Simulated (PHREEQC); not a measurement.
PHREEQC input (ion-association model, wateq4f.dat):

```
SOLUTION_SPECIES
  PO4-3 + 3H+ = H3PO4  # constants of phreeqc.dat
    -log_k 21.721
    -delta_h -10.1 kJ
SOLUTION 1
  temp 25
  units mol/kgw
  pH 7 charge
  P 0.04
  K 0.04
END
```

Output:

```
Initial solution 1.

-----------------------------Solution composition------------------------------

	Elements           Molality       Moles

	K                 4.000e-02   4.000e-02
	P                 4.000e-02   4.000e-02

----------------------------Description of solution----------------------------

                                       pH  =   4.570      Charge balance
                                       pe  =   4.000
                        Activity of water  =   0.999
                 Ionic strength (mol/kgw)  =   4.018e-02
                       Mass of water (kg)  =   1.000e+00
                 Total alkalinity (eq/kg)  =  -6.999e-11
                       Temperature (°C)  =  25.00
                  Electrical balance (eq)  =   1.780e-10
 Percent error, 100*(Cat-|An|)/(Cat+|An|)  =   0.00
                               Iterations  =   9
                                  Total H  = 1.110924e+02
                                  Total O  = 5.566622e+01

----------------------------Distribution of species----------------------------

                                               Log       Log       Log    mole V
   Species          Molality    Activity  Molality  Activity     Gamma  cm³/mol

   H+              3.120e-05   2.692e-05    -4.506    -4.570    -0.064      0.00
   OH-             4.497e-10   3.714e-10    -9.347    -9.430    -0.083     (0)
   H2O             5.551e+01   9.986e-01     1.744    -0.001     0.000     18.07
H(0)          1.016e-20
   H2              5.082e-21   5.129e-21   -20.294   -20.290     0.004     (0)
K             4.000e-02
   K+              3.999e-02   3.308e-02    -1.398    -1.480    -0.082     (0)
   KHPO4-          5.907e-06   4.965e-06    -5.229    -5.304    -0.075     (0)
O(0)          0.000e+00
   O2              0.000e+00   0.000e+00   -51.805   -51.801     0.004     (0)
P             4.000e-02
   H2PO4-          3.971e-02   3.338e-02    -1.401    -1.477    -0.075     (0)
   HPO4-2          1.563e-04   7.699e-05    -3.806    -4.114    -0.308     (0)
   H3PO4           1.311e-04   1.323e-04    -3.883    -3.879     0.004     (0)
   KHPO4-          5.907e-06   4.965e-06    -5.229    -5.304    -0.075     (0)
   PO4-3           6.348e-12   1.290e-12   -11.197   -11.890    -0.692     (0)

------------------------------Saturation indices-------------------------------

  Phase               SI** log IAP   log K(298 K,   1 atm)

  H2(g)           -17.14    -20.29   -3.15  H2
  H2O(g)           -1.51     -0.00    1.51  H2O
  O2(g)           -48.91    -51.80   -2.89  O2

**For a gas, SI = log10(fugacity). Fugacity = pressure * phi / 1 atm.
  For ideal gases, phi = 1.
```

No solid was allowed to form. Complexes and solids missing from the database can't appear. H3PO4, which wateq4f.dat lacks, is added to it with the constant of phreeqc.dat. Rows of some solids may be left out of the saturation table. The pe isn't typed and stays at its default of 4, so the indices of metals, sulfur and redox gases mean little.
